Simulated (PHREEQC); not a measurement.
Consider water at 11 °C with 0.0067 mol CaSO4, 0.27 mol Na2CO3 and 1.5e-05 mol H4SiO4 per kg of water. Closed to the air; pH follows from the charge balance.

Equilibrium calculation in PHREEQC: Pitzer model, pitzer.dat.

Task: Give the saturation index SI = log(IAP/K) of SiO2(a) (SiO2), Mirabilite (Na2SO4:10H2O), Thenardite (Na2SO4), Gypsum (CaSO4:2H2O), before anything precipitates. Which could form?

Result: SiO2(a) -4.07; Mirabilite -2.26; Thenardite -3.89; Gypsum -2.00. All of them are undersaturated. (pH 11.79.)

Constants without temperature data keep their 25 °C values here.

A positive SI says that a solid can form, not how fast.
